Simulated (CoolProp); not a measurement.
The fluid at 298.15 K and 5.77 MPa flows at 9.5 m/s in a round tube of 4.6 mm bore and 0.25 µm roughness, fully developed (64/Re and Nu = 3.66 if laminar; Colebrook and Gnielinski if turbulent). The same conditions are run with several fluids, on thermodynamics alone (safety and materials aside).

Model: reference Helmholtz-energy equation of state of each fluid (sulfur hexafluoride: Guder 2009; R143a: Lemmon and Jacobsen 2000; n-dodecane: Lemmon 2004; CH2F2 (R32): Tillner-Roth 1997; R236EA: Rui 2013), in CoolProp.

```csv
fluid,Reynolds number,Darcy friction factor,pressure drop (Pa/m),heat-transfer coefficient (W/(m² K)),mass flow (kg/h)
sulfur hexafluoride,439000,…,…,17700,…
R143a,346000,0.0147,139000,…,551
n-dodecane,22500,0.0253,186000,7740,426
CH2F2 (R32),…,0.0146,141000,26000,560
R236EA,…,0.0169,…,14800,823
```

Q: What belongs in the gaps?

A: 
- sulfur hexafluoride, Darcy friction factor: 0.0142
- sulfur hexafluoride, pressure drop (Pa/m): 201000
- sulfur hexafluoride, mass flow (kg/h): 821
- R143a, heat-transfer coefficient (W/(m² K)): 17800
- CH2F2 (R32), Reynolds number: 357000
- R236EA, Reynolds number: 149000
- R236EA, pressure drop (Pa/m): 241000

Transport values come from each fluid's own correlations; those of R143a, CH2F2 (R32), R236EA are estimates that may be off by 10 % or more.
